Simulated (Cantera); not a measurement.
**Equilibrium for titanium nitride, carbide and oxide coatings: Ti(NMe2)4 + NH3 + H2**

Charge: 1 mol Ti(NMe2)4, 1.4 mol NH3, 5.5 mol H2, equilibrated at 1400 Pa.

Cantera equilibrium calculation (NASA polynomials, part measured and part estimated; ideal gas, pure solids and liquids). Candidate condensed phases: C, C6H6, C7H8, C8H18, Ti, TiC, TiN; 93 gas species. The feed counts by its element totals alone. TiN, TiC: taken at fixed stoichiometry. Condensed phases not in the tables: solid solutions among these carbides, nitrides and lower oxides. The numbers say what is thermodynamically allowed, not how fast it happens.

From 1073 K to 1373 K the condensed part is C(graphite) + TiN(s). From 1473 K to 2273 K the condensed part is C(graphite) + TiC(s).

```
T (K)  log p H2  log p N2  log p H  log p HCN  n C(graphite)  n TiN(s)  n TiC(s)
-----  --------  --------  -------  ---------  -------------  --------  --------
1073      -1.90     -2.85    -8.80      -7.19           7.99      1.00         0
1173      -1.90     -2.85    -7.88      -6.64           7.99      1.00         0
1273      -1.90     -2.85    -7.10      -6.17           8.00      1.00         0
1373      -1.90     -2.85    -6.43      -5.78           8.00      1.00         0
1473      -1.91     -2.77    -5.85      -5.40           6.99         0      1.00
1573      -1.91     -2.77    -5.35      -5.10           6.99         0      1.00
1673      -1.91     -2.77    -4.90      -4.84           6.97         0      1.00
1773      -1.91     -2.77    -4.50      -4.61           6.95         0      1.00
1873      -1.91     -2.78    -4.15      -4.41           6.92         0      1.00
1973      -1.92     -2.78    -3.83      -4.23           6.87         0     1.000
2073      -1.92     -2.79    -3.54      -4.07           6.81         0     1.000
2173      -1.93     -2.80    -3.28      -3.92           6.71         0     1.000
2273      -1.95     -2.81    -3.05      -3.80           6.57         0     1.000
```
log p: log10 of the partial pressure in bar; n: condensed amount in mol.
